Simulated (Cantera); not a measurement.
What does this Cantera script print?

```python
import numpy as np
import cantera as ct

gas_names = [...]  # 87 gases of nasa_gas.yaml made of C, H, Si
cond_names = """
    C(gr) C6H6(L) C7H8(L) C8H18(L),n-octa Si(cr) Si(L) SiC(b)
""".split()


# ... load() reads the species with a 1 bar reference pressure and builds the phases ...
atoms = {
    'Si(CH3)4': {'Si': 1, 'C': 4, 'H': 12},
    'C3H8': {'C': 3, 'H': 8},
    'H2': {'H': 2},
}
top_T = {'C(gr)': 4500, 'SiC(b)': 3050}  # K; cautious upper limits of use, not melting points


# ... equilibrate(T, P, feed) seeds the gas with the atoms and calls Mixture.equilibrate('TP', solver="vcs", rtol=1e-11, max_steps=5000) ...
results = []
P = 100000  # Pa
for T in [1898, 1948, 1998, 2048, 2098, 2148, 2198, 2248, 2298, 2348, 2398, 2448, 2498]:
    for m in [6.4, 9.7, 15, 22, 34, 51, 77, 120, 180, 270]:
        feed = {'Si(CH3)4': 1, 'C3H8': 0.018, 'H2': m}  # mol
        mix = equilibrate(T, P, feed)
        results.append((T, P, feed, dict(zip(mix.species_names, mix.species_moles))))

for T, P, feed, n in results:
    print(f"{T:7g} {feed['H2']:10.4g}  " + (" + ".join(c for c in cond_names if n.get(c, 0) > 1e-12) or "gas only"))
```

Output:

```
   1898        6.4  C(gr) + SiC(b)
   1898        9.7  C(gr) + SiC(b)
   1898         15  C(gr) + SiC(b)
   1898         22  C(gr) + SiC(b)
   1898         34  C(gr) + SiC(b)
   1898         51  C(gr) + SiC(b)
   1898         77  C(gr) + SiC(b)
   1898        120  C(gr) + SiC(b)
   1898        180  C(gr) + SiC(b)
   1898        270  C(gr) + SiC(b)
   1948        6.4  C(gr) + SiC(b)
   1948        9.7  C(gr) + SiC(b)
   1948         15  C(gr) + SiC(b)
   1948         22  C(gr) + SiC(b)
   1948         34  C(gr) + SiC(b)
   1948         51  C(gr) + SiC(b)
   1948         77  C(gr) + SiC(b)
   1948        120  C(gr) + SiC(b)
   1948        180  C(gr) + SiC(b)
   1948        270  C(gr) + SiC(b)
   1998        6.4  C(gr) + SiC(b)
   1998        9.7  C(gr) + SiC(b)
   1998         15  C(gr) + SiC(b)
   1998         22  C(gr) + SiC(b)
   1998         34  C(gr) + SiC(b)
   1998         51  C(gr) + SiC(b)
   1998         77  C(gr) + SiC(b)
   1998        120  C(gr) + SiC(b)
   1998        180  C(gr) + SiC(b)
   1998        270  C(gr) + SiC(b)
   2048        6.4  C(gr) + SiC(b)
   2048        9.7  C(gr) + SiC(b)
   2048         15  C(gr) + SiC(b)
   2048         22  C(gr) + SiC(b)
   2048         34  C(gr) + SiC(b)
   2048         51  C(gr) + SiC(b)
   2048         77  C(gr) + SiC(b)
   2048        120  C(gr) + SiC(b)
   2048        180  C(gr) + SiC(b)
   2048        270  C(gr) + SiC(b)
   2098        6.4  C(gr) + SiC(b)
   2098        9.7  C(gr) + SiC(b)
   2098         15  C(gr) + SiC(b)
   2098         22  C(gr) + SiC(b)
   2098         34  C(gr) + SiC(b)
   2098         51  C(gr) + SiC(b)
   2098         77  C(gr) + SiC(b)
   2098        120  C(gr) + SiC(b)
   2098        180  C(gr) + SiC(b)
   2098        270  C(gr) + SiC(b)
   2148        6.4  C(gr) + SiC(b)
   2148        9.7  C(gr) + SiC(b)
   2148         15  C(gr) + SiC(b)
   2148         22  C(gr) + SiC(b)
   2148         34  C(gr) + SiC(b)
   2148         51  C(gr) + SiC(b)
   2148         77  C(gr) + SiC(b)
   2148        120  C(gr) + SiC(b)
   2148        180  C(gr) + SiC(b)
   2148        270  C(gr) + SiC(b)
   2198        6.4  C(gr) + SiC(b)
   2198        9.7  C(gr) + SiC(b)
   2198         15  C(gr) + SiC(b)
   2198         22  C(gr) + SiC(b)
   2198         34  C(gr) + SiC(b)
   2198         51  C(gr) + SiC(b)
   2198         77  C(gr) + SiC(b)
   2198        120  C(gr) + SiC(b)
   2198        180  C(gr) + SiC(b)
   2198        270  C(gr) + SiC(b)
   2248        6.4  C(gr) + SiC(b)
   2248        9.7  C(gr) + SiC(b)
   2248         15  C(gr) + SiC(b)
   2248         22  C(gr) + SiC(b)
   2248         34  C(gr) + SiC(b)
   2248         51  C(gr) + SiC(b)
   2248         77  C(gr) + SiC(b)
   2248        120  C(gr) + SiC(b)
   2248        180  C(gr) + SiC(b)
   2248        270  C(gr) + SiC(b)
   2298        6.4  C(gr) + SiC(b)
   2298        9.7  C(gr) + SiC(b)
   2298         15  C(gr) + SiC(b)
   2298         22  C(gr) + SiC(b)
   2298         34  C(gr) + SiC(b)
   2298         51  C(gr) + SiC(b)
   2298         77  C(gr) + SiC(b)
   2298        120  C(gr) + SiC(b)
   2298        180  C(gr) + SiC(b)
   2298        270  C(gr) + SiC(b)
   2348        6.4  C(gr) + SiC(b)
   2348        9.7  C(gr) + SiC(b)
   2348         15  C(gr) + SiC(b)
   2348         22  C(gr) + SiC(b)
   2348         34  C(gr) + SiC(b)
   2348         51  C(gr) + SiC(b)
   2348         77  C(gr) + SiC(b)
   2348        120  C(gr) + SiC(b)
   2348        180  C(gr) + SiC(b)
   2348        270  C(gr) + SiC(b)
   2398        6.4  C(gr) + SiC(b)
   2398        9.7  C(gr) + SiC(b)
   2398         15  C(gr) + SiC(b)
   2398         22  C(gr) + SiC(b)
   2398         34  C(gr) + SiC(b)
   2398         51  C(gr) + SiC(b)
   2398         77  C(gr) + SiC(b)
   2398        120  C(gr) + SiC(b)
   2398        180  C(gr) + SiC(b)
   2398        270  SiC(b)
   2448        6.4  C(gr) + SiC(b)
   2448        9.7  C(gr) + SiC(b)
   2448         15  C(gr) + SiC(b)
   2448         22  C(gr) + SiC(b)
   2448         34  C(gr) + SiC(b)
   2448         51  C(gr) + SiC(b)
   2448         77  C(gr) + SiC(b)
   2448        120  C(gr) + SiC(b)
   2448        180  C(gr) + SiC(b)
   2448        270  SiC(b)
   2498        6.4  C(gr) + SiC(b)
   2498        9.7  C(gr) + SiC(b)
   2498         15  C(gr) + SiC(b)
   2498         22  C(gr) + SiC(b)
   2498         34  C(gr) + SiC(b)
   2498         51  C(gr) + SiC(b)
   2498         77  C(gr) + SiC(b)
   2498        120  C(gr) + SiC(b)
   2498        180  SiC(b)
   2498        270  SiC(b)
```

These are equilibrium values from Cantera (NASA tables, ideal gas, pure condensed phases), not measurements of a reactor.
